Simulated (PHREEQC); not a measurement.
Part of a PHREEQC output (Pitzer model, pitzer.dat) (species under 1e-09 mol/kgw left out):

```
Initial solution 1.

-----------------------------Solution composition------------------------------

	Elements           Molality       Moles

	B                 1.800e-01   1.800e-01
	C(4)              5.200e-01   5.200e-01
	Na                1.040e+00   1.040e+00
	Si                1.300e-04   1.300e-04

----------------------------Description of solution----------------------------

                                       pH  =   9.832      Charge balance
                                       pe  =   4.000
    Specific Conductance (µS/cm,  25°C)  = 52934
                        Density (g/cm³)  =   1.07232
                               Volume (L)  =   0.99675
                        Activity of water  =   0.977
                 Ionic strength (mol/kgw)  =   1.402e+00
                       Mass of water (kg)  =   1.000e+00
                 Total alkalinity (eq/kg)  =   1.040e+00
                       Total CO2 (mol/kg)  =   5.200e-01
                       Temperature (°C)  =  25.00
                           Pressure (atm)  = 300.00
                  Electrical balance (eq)  =  -2.755e-11
 Percent error, 100*(Cat-|An|)/(Cat+|An|)  =  -0.00
                               Iterations  =  19
                         Gamma iterations  =   4
                      Osmotic coefficient  =   0.74838
                         Density of water  =   1.01026
                                  Total H  = 1.118391e+02
                                  Total O  = 5.774980e+01

----------------------------Distribution of species----------------------------

                                                    MacInnes  MacInnes
                                MacInnes       Log       Log       Log    mole V
   Species          Molality    Activity  Molality  Activity     Gamma  cm³/mol

   OH-             1.292e-04   8.416e-05    -3.889    -4.075    -0.186     -0.55
   H2O             5.551e+01   9.770e-01     1.744    -0.010     0.000     17.83
B             1.800e-01
   B(OH)4-         1.540e-01   6.662e-02    -0.812    -1.176    -0.364     (0)
   B(OH)3          1.070e-02   8.739e-03    -1.971    -2.059    -0.088     38.46
   B4O5(OH)4-2     2.659e-03   7.240e-05    -2.575    -4.140    -1.565     (0)
   B3O3(OH)4-      1.548e-03   3.734e-04    -2.810    -3.428    -0.618     (0)
C(4)          5.200e-01
   CO3-2           3.589e-01   3.374e-02    -0.445    -1.472    -1.027      3.20
   HCO3-           1.611e-01   7.970e-02    -0.793    -1.099    -0.306     28.35
   CO2             1.651e-05   1.970e-05    -4.782    -4.706     0.077     34.29
Na            1.040e+00
   Na+             1.040e+00   5.473e-01     0.017    -0.262    -0.279      0.75
Si            1.300e-04
   H3SiO4-         9.949e-05   4.440e-05    -4.002    -4.353    -0.350     29.73
   H4SiO4          2.982e-05   3.355e-05    -4.525    -4.474     0.051     52.46
   H2SiO4-2        6.847e-07   2.953e-08    -6.164    -7.530    -1.365     (0)

------------------------------Saturation indices-------------------------------

  Phase               SI** log IAP   log K(298 K, 300 atm)

  Borax            -1.49     10.86   12.35  Na2(B4O5(OH)4):8H2O
  Boric_acid,s     -1.82     -2.06   -0.23  B(OH)3
  Chalcedony       -0.94     -4.45   -3.52  SiO2
  CO2(g)           -3.06     -4.71   -1.65  CO2
  H2O(g)           -1.42     -0.01    1.41  H2O
  NaB5O8:5H2O      -5.76     -0.70    5.06  NaB5O8:5H2O
  NaBO2:4H2O       -1.59      7.48    9.08  NaBO2:4H2O
  Nahcolite        -1.00    -11.57  -10.56  NaHCO3
  Natron           -0.30     -2.10   -1.80  Na2CO3:10H2O
  Quartz           -0.51     -4.45   -3.95  SiO2
  SiO2(a)          -1.84     -4.45   -2.61  SiO2
  Trona            -2.52    -13.58  -11.06  Na3H(CO3)2:2H2O

**For a gas, SI = log10(fugacity). Fugacity = pressure * phi / 1 atm.
  For ideal gases, phi = 1.
```

### Question
What share of the Si does its main species hold, and what mean charge does dissolved Si carry?

### Answer
H3SiO4- holds 77 % of the Si; over all its species the charge per Si is -0.78.

This is a speciation only: nothing precipitates in the calculation. In brines, pH and single-ion activities rest on the MacInnes convention. Under pressure, the constants of complexes without a molar volume in the database are unreliable. Rows of some solids may be left out of the saturation table. The pe isn't typed and stays at its default of 4, so the indices of metals, sulfur and redox gases mean little. The printed conductance leaves out ions that have no diffusion coefficient in the database. Solids without a molar volume get a wrong pressure term in the table.
